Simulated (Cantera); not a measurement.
# Adiabatic ignition

An adiabatic, constant-pressure homogeneous reactor starts with CH4 : O2 : N2 = 1 : 0.87 : 3.27 (molar parts), equivalence ratio 2.3, at 1798 K and 10.0 bar.

Computed with Cantera and GRI-Mech 3.0 (53 species, 325 reactions).

| t (s) | T (K) | x CH4 | x O2 | x H2O2 | x CH2CO | x C2H6 |
|---|---|---|---|---|---|---|
| 6.00e-6 | 1800 | 0.191 | 0.168 | 2.99e-6 | 1.07e-6 | 0.000470 |
| 1.23e-5 | 1831 | 0.178 | 0.161 | 9.84e-6 | 4.39e-5 | 0.00209 |
| 2.54e-5 | 2681 | 0.00239 | 2.76e-5 | 1.41e-8 | 7.37e-5 | 9.09e-7 |
| 5.22e-5 | 2657 | 0.000422 | 3.43e-6 | 5.82e-9 | 4.90e-6 | 2.46e-8 |
| 0.000107 | 2650 | 2.25e-6 | 3.50e-6 | 5.89e-9 | 1.74e-8 | <1e-12 |
| 0.000221 | 2650 | 2.82e-9 | 3.59e-6 | 6.03e-9 | 6.92e-12 | <1e-12 |
| 0.000455 | 2651 | 2.40e-9 | 3.63e-6 | 6.07e-9 | 5.81e-12 | <1e-12 |
| 0.000935 | 2652 | 2.30e-9 | 3.65e-6 | 6.10e-9 | 5.57e-12 | <1e-12 |
| 0.00192 | 2652 | 2.27e-9 | 3.66e-6 | 6.11e-9 | 5.50e-12 | <1e-12 |
| 0.00396 | 2652 | 2.27e-9 | 3.66e-6 | 6.11e-9 | 5.49e-12 | <1e-12 |
| 0.00814 | 2652 | 2.27e-9 | 3.66e-6 | 6.11e-9 | 5.49e-12 | <1e-12 |
| 0.0168 | 2652 | 2.27e-9 | 3.66e-6 | 6.11e-9 | 5.49e-12 | <1e-12 |
| 0.0345 | 2652 | 2.27e-9 | 3.66e-6 | 6.11e-9 | 5.49e-12 | <1e-12 |
| 0.0709 | 2652 | 2.27e-9 | 3.66e-6 | 6.11e-9 | 5.49e-12 | <1e-12 |
| 0.146 | 2652 | 2.27e-9 | 3.66e-6 | 6.11e-9 | 5.49e-12 | <1e-12 |
| 0.300 | 2652 | 2.27e-9 | 3.66e-6 | 6.11e-9 | 5.49e-12 | <1e-12 |
x: mole fraction; the columns are a selection and need not sum to one.

* **time of steepest temperature rise**: 21.3 µs
* **temperature at 0.300 s**: 2652 K
* **equilibrium temperature**: 2652 K
* **x(CH4) at 0.300 s**: 2.27e-9 (gas-phase equilibrium 2.55e-9)
* **x(O2) at 0.300 s**: 3.66e-6 (gas-phase equilibrium 3.66e-6)
* **x(H2O2) at 0.300 s**: 6.11e-9 (gas-phase equilibrium 6.11e-9)
